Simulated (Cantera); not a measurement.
# Gas-phase reforming

An isothermal, constant-pressure homogeneous reactor starts with 29.6 % CH₄, 47.3 % H₂O, 23.1 % H₂, at 1350 K and 19.0 bar.

Detailed kinetics in Cantera: GRI-Mech 3.0 (53 species, 325 reactions). The pressure lies above the range GRI-Mech 3.0 was tuned for (to about 10 atm).

```json
[
 {"t (s)": "0.000800", "x CH₄": "0.296", "x H₂O": "0.473", "x H₂": "0.231", "x O": "<1e-12", "x H₂O₂": "<1e-12", "x C₂H₂": "1.63e-9", "x CH₂O": "1.07e-8"},
 {"t (s)": "0.00186", "x CH₄": "0.296", "x H₂O": "0.473", "x H₂": "0.231", "x O": "<1e-12", "x H₂O₂": "<1e-12", "x C₂H₂": "1.76e-8", "x CH₂O": "3.87e-8"},
 {"t (s)": "0.00433", "x CH₄": "0.296", "x H₂O": "0.473", "x H₂": "0.231", "x O": "<1e-12", "x H₂O₂": "<1e-12", "x C₂H₂": "1.90e-7", "x CH₂O": "1.06e-7"},
 {"t (s)": "0.0101", "x CH₄": "0.295", "x H₂O": "0.473", "x H₂": "0.231", "x O": "<1e-12", "x H₂O₂": "<1e-12", "x C₂H₂": "1.83e-6", "x CH₂O": "1.75e-7"},
 {"t (s)": "0.0234", "x CH₄": "0.295", "x H₂O": "0.473", "x H₂": "0.231", "x O": "<1e-12", "x H₂O₂": "<1e-12", "x C₂H₂": "1.33e-5", "x CH₂O": "1.95e-7"},
 {"t (s)": "0.0544", "x CH₄": "0.294", "x H₂O": "0.473", "x H₂": "0.232", "x O": "<1e-12", "x H₂O₂": "<1e-12", "x C₂H₂": "6.29e-5", "x CH₂O": "2.05e-7"},
 {"t (s)": "0.126", "x CH₄": "0.291", "x H₂O": "0.472", "x H₂": "0.234", "x O": "<1e-12", "x H₂O₂": "<1e-12", "x C₂H₂": "0.000191", "x CH₂O": "2.22e-7"},
 {"t (s)": "0.294", "x CH₄": "0.288", "x H₂O": "0.472", "x H₂": "0.237", "x O": "<1e-12", "x H₂O₂": "<1e-12", "x C₂H₂": "0.000394", "x CH₂O": "2.47e-7"},
 {"t (s)": "0.684", "x CH₄": "0.284", "x H₂O": "0.471", "x H₂": "0.240", "x O": "<1e-12", "x H₂O₂": "<1e-12", "x C₂H₂": "0.000562", "x CH₂O": "2.67e-7"},
 {"t (s)": "1.59", "x CH₄": "0.283", "x H₂O": "0.470", "x H₂": "0.241", "x O": "<1e-12", "x H₂O₂": "<1e-12", "x C₂H₂": "0.000595", "x CH₂O": "2.70e-7"},
 {"t (s)": "3.70", "x CH₄": "0.282", "x H₂O": "0.468", "x H₂": "0.243", "x O": "<1e-12", "x H₂O₂": "<1e-12", "x C₂H₂": "0.000578", "x CH₂O": "2.67e-7"},
 {"t (s)": "8.60", "x CH₄": "0.280", "x H₂O": "0.464", "x H₂": "0.248", "x O": "<1e-12", "x H₂O₂": "<1e-12", "x C₂H₂": "0.000539", "x CH₂O": "2.59e-7"},
 {"t (s)": "20.0", "x CH₄": "0.276", "x H₂O": "0.456", "x H₂": "0.258", "x O": "<1e-12", "x H₂O₂": "<1e-12", "x C₂H₂": "0.000465", "x CH₂O": "2.43e-7"}
]
```
x: mole fraction; the columns are a selection and need not sum to one.

Equilibrium at this temperature and pressure: CH₄ 0.00647, H₂O 0.106, H₂ 0.705, O <1e-12, H₂O₂ <1e-12, C₂H₂ 1.26e-8, CH₂O 1.04e-6 (gas phase only).
